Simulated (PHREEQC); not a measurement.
Part of a PHREEQC output (ion-association model, wateq4f.dat) (species under 1e-09 mol/kgw left out):

```
Initial solution 1.

-----------------------------Solution composition------------------------------

	Elements           Molality       Moles

	Cs                5.600e-02   5.600e-02
	Si                9.000e-05   9.000e-05

----------------------------Description of solution----------------------------

                                       pH  =  12.822      Charge balance
                                       pe  =   4.000
                        Activity of water  =   0.998
                 Ionic strength (mol/kgw)  =   5.603e-02
                       Mass of water (kg)  =   1.000e+00
                 Total alkalinity (eq/kg)  =   5.600e-02
                       Temperature (°C)  =  20.00
                  Electrical balance (eq)  =  -7.633e-17
 Percent error, 100*(Cat-|An|)/(Cat+|An|)  =  -0.00
                               Iterations  =  11
                                  Total H  = 1.110685e+02
                                  Total O  = 5.556245e+01

----------------------------Distribution of species----------------------------

                                               Log       Log       Log    mole V
   Species          Molality    Activity  Molality  Activity     Gamma  cm³/mol

   OH-             5.588e-02   4.499e-02    -1.253    -1.347    -0.094     (0)
   H2O             5.551e+01   9.981e-01     1.744    -0.001     0.000     18.05
Cs            5.600e-02
   Cs+             5.600e-02   4.570e-02    -1.252    -1.340    -0.088     (0)
Si            9.000e-05
   H3SiO4-         5.732e-05   4.645e-05    -4.242    -4.333    -0.091     (0)
   H2SiO4-2        3.262e-05   1.500e-05    -4.486    -4.824    -0.338     (0)
   H4SiO4          5.606e-08   5.679e-08    -7.251    -7.246     0.006     (0)

------------------------------Saturation indices-------------------------------

  Phase               SI** log IAP   log K(293 K,   1 atm)

  Chalcedony       -3.63     -7.24   -3.61  SiO2
  Cristobalite     -3.59     -7.24   -3.66  SiO2
  H2(g)           -33.64    -36.77   -3.13  H2
  H2O(g)           -1.64     -0.00    1.64  H2O
  O2(g)           -17.62    -20.48   -2.85  O2
  Quartz           -3.19     -7.24   -4.06  SiO2
  Silicagel        -4.17     -7.24   -3.07  SiO2
  SiO2(a)          -4.49     -7.24   -2.75  SiO2

**For a gas, SI = log10(fugacity). Fugacity = pressure * phi / 1 atm.
  For ideal gases, phi = 1.
```

What share of the Si does its main species hold, and what mean charge does dissolved Si carry?

H3SiO4- holds 64 % of the Si; over all its species the charge per Si is -1.36.

Precipitation was switched off in this run. Rows of some solids may be left out of the saturation table. The pe isn't typed and stays at its default of 4, so the indices of metals, sulfur and redox gases mean little.
